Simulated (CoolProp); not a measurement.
A single-stage vapour-compression cycle with the fluid: evaporating at 305.15 K (dew point), condensing at 332.15 K (bubble point), superheat 2 K, subcooling 2 K, compressor efficiency 0.75, no pressure losses. The same conditions are run with several fluids, on thermodynamics alone (safety and materials aside).

Values from CoolProp's reference Helmholtz-energy equation of state of each fluid (cis-2-butene: Lemmon 2005; C3F8 (R218): Lemmon 2006; R1336mzz(Z): McLinden 2020; R1132(E): Akasaka 2024; dimethyl carbonate: Zhou 2011; isopentane: Lemmon 2006).

```json
[
 {"fluid": "cis-2-butene", "cooling COP": "7.68", "pressure ratio": "2.12", "discharge temperature (K)": "340.3", "refrigerating effect (kJ/kg)": "329", "volumetric capacity (kJ/m³)": "2090"},
 {"fluid": "C3F8 (R218)", "cooling COP": "5.26", "pressure ratio": "1.90", "discharge temperature (K)": "332.4", "refrigerating effect (kJ/kg)": "41.0", "volumetric capacity (kJ/m³)": "4240"},
 {"fluid": "R1336mzz(Z)", "cooling COP": "7.57", "pressure ratio": "2.47", "discharge temperature (K)": "332.2", "refrigerating effect (kJ/kg)": "135", "volumetric capacity (kJ/m³)": "879"},
 {"fluid": "R1132(E)", "cooling COP": "6.21", "pressure ratio": "1.85", "discharge temperature (K)": "348.1", "refrigerating effect (kJ/kg)": "152", "volumetric capacity (kJ/m³)": "10100"},
 {"fluid": "dimethyl carbonate", "cooling COP": "7.99", "pressure ratio": "3.26", "discharge temperature (K)": "344.8", "refrigerating effect (kJ/kg)": "370", "volumetric capacity (kJ/m³)": "135"},
 {"fluid": "isopentane", "cooling COP": "7.63", "pressure ratio": "2.27", "discharge temperature (K)": "332.1", "refrigerating effect (kJ/kg)": "284", "volumetric capacity (kJ/m³)": "984"}
]
```

The compression ends wet for: R1336mzz(Z); isopentane.
